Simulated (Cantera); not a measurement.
What does this Cantera script print?

```python
import numpy as np
import cantera as ct

gas_names = [...]  # 139 gases of nasa_gas.yaml made of C, H, N, O, Pb
cond_names = """
    C(gr) C6H6(L) C7H8(L) C8H18(L),n-octa H2O(s) H2O(L) Pb(cr) Pb(L) PbO(rd) PbO(yw) PbO(L) PbO2(s)
    Pb3O4(s)
""".split()


# ... load() reads the species with a 1 bar reference pressure and builds the phases ...
atoms = {
    'Pb': {'Pb': 1},
    'NH3': {'N': 1, 'H': 3},
    'CO': {'C': 1, 'O': 1},
}
top_T = {'C(gr)': 4500, 'Pb3O4(s)': 820}  # K; cautious upper limits of use, not melting points


# ... equilibrate(T, P, feed) seeds the gas with the atoms and calls Mixture.equilibrate('TP', solver="vcs", rtol=1e-11, max_steps=5000) ...
results = []
feed = {'Pb': 1, 'NH3': 4.5, 'CO': 1.2}  # mol
P = 690000  # Pa
for T in [775, 800, 825, 850, 875, 900, 925, 950, 975, 1000]:
    mix = equilibrate(T, P, feed)
    results.append((T, P, feed, dict(zip(mix.species_names, mix.species_moles))))
    x = sorted(zip(gas.X, gas.species_names), reverse=True)
    print(f"T = {T:g} K  P = {P:g} Pa  gas = {mix.phase_moles(0):.4g} mol")
    print("   x: " + "  ".join(f"{s} {v:.3e}" for v, s in x if v > 0.0001))
    print("   condensed (mol): " + ("  ".join(f"{mix.phase(i).name} {mix.phase_moles(i):.4g}"
          for i in range(1, mix.n_phases) if mix.phase_moles(i) > 1e-12) or "none"))
```

Result:

```
T = 775 K  P = 690000 Pa  gas = 7.776 mol
   x: H2 4.006e-01  N2 2.875e-01  CH4 1.541e-01  H2O 1.539e-01  NH3 3.637e-03  CO2 1.628e-04
   condensed (mol): Pb(L) 1
T = 800 K  P = 690000 Pa  gas = 7.788 mol
   x: H2 4.025e-01  N2 2.875e-01  CH4 1.535e-01  H2O 1.531e-01  NH3 2.825e-03  CO2 3.860e-04  CO 2.405e-04
   condensed (mol): Pb(L) 1
T = 825 K  P = 690000 Pa  gas = 7.806 mol
   x: H2 4.055e-01  N2 2.871e-01  CH4 1.522e-01  H2O 1.514e-01  NH3 2.234e-03  CO2 8.479e-04  CO 6.361e-04
   condensed (mol): Pb(L) 1
T = 850 K  P = 690000 Pa  gas = 7.836 mol
   x: H2 4.106e-01  N2 2.862e-01  CH4 1.499e-01  H2O 1.482e-01  NH3 1.803e-03  CO2 1.692e-03  CO 1.535e-03
   condensed (mol): Pb(L) 1
T = 875 K  P = 690000 Pa  gas = 7.888 mol
   x: H2 4.191e-01  N2 2.845e-01  CH4 1.458e-01  H2O 1.428e-01  CO 3.337e-03  CO2 3.000e-03  NH3 1.489e-03
   condensed (mol): Pb(L) 1
T = 900 K  P = 690000 Pa  gas = 7.968 mol
   x: H2 4.316e-01  N2 2.818e-01  CH4 1.395e-01  H2O 1.348e-01  CO 6.485e-03  CO2 4.660e-03  NH3 1.258e-03
   condensed (mol): Pb(L) 1
T = 925 K  P = 690000 Pa  gas = 8.077 mol
   x: H2 4.478e-01  N2 2.780e-01  CH4 1.309e-01  H2O 1.245e-01  CO 1.131e-02  CO2 6.361e-03  NH3 1.084e-03
   condensed (mol): Pb(L) 1
T = 950 K  P = 690000 Pa  gas = 8.214 mol
   x: H2 4.668e-01  N2 2.735e-01  CH4 1.204e-01  H2O 1.127e-01  CO 1.791e-02  CO2 7.745e-03  NH3 9.489e-04
   condensed (mol): Pb(L) 1
T = 975 K  P = 690000 Pa  gas = 8.374 mol
   x: H2 4.875e-01  N2 2.683e-01  CH4 1.086e-01  H2O 1.001e-01  CO 2.610e-02  CO2 8.565e-03  NH3 8.393e-04
   condensed (mol): Pb(L) 1
T = 1000 K  P = 690000 Pa  gas = 8.55 mol
   x: H2 5.088e-01  N2 2.628e-01  CH4 9.611e-02  H2O 8.737e-02  CO 3.549e-02  CO2 8.747e-03  NH3 7.472e-04
   condensed (mol): Pb(L) 1
```

These are equilibrium values from Cantera (NASA tables, ideal gas, pure condensed phases), not measurements of a reactor.
